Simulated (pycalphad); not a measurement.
## The Al-Mn system

All values are pycalphad results on the COST 507 light-alloy database (1999) (1 atm), not direct measurements. The data set is of 1999 and partly superseded. Diffusion is slow at the low end, where real alloys seldom reach equilibrium.

Phases 1 to 3 are ordered by rising Mn content. The map covers 227 °C to 1927 °C; reactions that its mapper missed or could not classify are not listed.

| reaction on cooling | T (°C) | Mn in phase 1 (at.%) | Mn in phase 2 (at.%) | Mn in phase 3 (at.%) |
|---|---|---|---|---|
| liquid + bcc → hcp | 1249.1 | 58.8 | 64.1 | 64.4 |
| liquid + hcp → AL8MN5_D810 | 1160.0 | 42.6 | 48.6 | 51.9 |
| bcc + fcc → β-Mn | [?] | 90.3 | 91.0 | 91.3 |
| liquid + AL8MN5_D810 → AL11MN4 | 989.2 | 20.5 | 26.7 | 32.5 |
| bcc → hcp + β-Mn | 933.8 | 59.3 | 60.1 | 62.1 |
| liquid + AL11MN4 → AL4MN | 920.0 | 12.7 | 20.0 | 26.7 |
| hcp → AL8MN5_D810 + β-Mn | [?] | 51.2 | 55.2 | 59.0 |
| liquid + AL4MN → AL6MN | 704.9 | 2.1 | 14.3 | 20.0 |
| liquid → fcc + AL6MN | 658.0 | 0.74 | 1.0 | 14.3 |

Q: What belongs in the gaps?

A: 
- bcc + fcc → β-Mn, T (°C): 1057.7
- hcp → AL8MN5_D810 + β-Mn, T (°C): 870.5

Database names, with the compositions (at.%) that they take in these runs: AL8MN5_D810: Al 49-67 Mn 33-51; AL11MN4: Al 73 Mn 27; AL4MN: Al 80 Mn 20; AL6MN: Al 86 Mn 14. The hcp model here describes the intermediate ε phase of Al-Mn.
